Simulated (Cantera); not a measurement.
Reactions in the system N-Nb-O

Cantera with NASA thermochemical tables; ideal gases at 1 bar, condensed phases pure. Values are per mole of reaction as written; species without (g) are pure solids or liquids, kept so even where they would boil at 1 bar. NbO: taken at fixed stoichiometry.

2 NbO2 + 2 NO(g) → Nb2O5 + N2O(g)

```tsv
T (K)	ΔH° (kJ)	ΔS° (J/K)	ΔG° (kJ)	log10 K
548	-410.6	-173.3	-315.6	30.08
573	-410.5	-173.2	-311.2	28.37
598	-410.4	-173.0	-306.9	26.81
623	-410.2	-172.8	-302.6	25.37
648	-410.1	-172.6	-298.3	24.04
```

6 NO(g) + 4 NbO → 2 Nb2O5 + 3 N2(g)

```tsv
T (K)	ΔH° (kJ)	ΔS° (J/K)	ΔG° (kJ)	log10 K
548	-2662.3	-585.9	-2341.3	223.16
573	-2661.5	-584.4	-2326.7	212.09
598	-2660.6	-582.9	-2312.1	201.95
623	-2659.7	-581.4	-2297.5	192.63
648	-2658.8	-579.9	-2283.0	184.03
```
